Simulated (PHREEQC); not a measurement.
Consider water at 25 °C with 0.0011 mol/kgw PbCl2 and 0.00024 mol/kgw KNO3. Closed to the air; pH follows from the charge balance.

Model: ion-association model, wateq4f.dat, run in PHREEQC.

```
quantity                  before    after
-----------------------  -------  -------
pH                          5.40     6.34
PbCl+ (mol/kgw)          6.75e-5  8.99e-9
PbOH+ (mol/kgw)          4.12e-6  4.39e-7
SI of Pb(OH)2 (Pb(OH)2)    -0.46    -0.46
SI of Cotunnite (PbCl2)    -3.73    -9.54
```

Problem. Name the change that produced these shifts.
(A) diluted 2-fold with water
(B) KNO3 from 0.00024 to 2.4e-05 mol/kgw
(C) temperature from 25 to 10 °C
(D) PbCl2 from 0.0011 to 0.00165 mol/kgw
(E) diluted 100-fold with water

Solution. E, diluted 100-fold with water

This is a speciation only: nothing precipitates in the calculation.
